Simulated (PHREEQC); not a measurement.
Make-up at 25 °C: 3.4 mmol/kgw KOH and 140 mmol/kgw NaAlO2. Closed to the air; pH follows from the charge balance.

Equilibrium calculation in PHREEQC: ion-association model, phreeqc.dat.

### Question
Give the saturation index SI = log(IAP/K) of Gibbsite (Al(OH)3), Al(OH)3(a) (Al(OH)3), before anything precipitates. Which could form?

### Answer
Gibbsite +2.19; Al(OH)3(a) -0.50. Supersaturated: Gibbsite. (pH 11.39.)
